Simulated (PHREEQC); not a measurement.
Synthetic water in mmol/kgw, 26 °C, pH 3.57, pe 10.8:

```tsv
constituent	mmol/kgw
Na	242
K	4.23
Ca	2.14
Mg	9.18
Cl	10.4
S(6)	48.1
Pb	0.0827
P	0.05
Cu(2)	0.224
Fe(3)	0.356
Zn	0.629
```

Valence states are taken as typed.

All values are PHREEQC results (ion-association model, wateq4f.dat), not measurements.

Problem. Give the saturation index SI = log(IAP/K) of Hematite (Fe2O3), Goslarite (ZnSO4:7H2O), before anything precipitates. Which could form?

Solution. Hematite +13.57; Goslarite -4.06. Supersaturated: Hematite. (pH 3.57.)

H3PO4, which wateq4f.dat lacks, is added to it with the constant of phreeqc.dat. The database has no phosphate complexes of Pb, Cu, Zn.
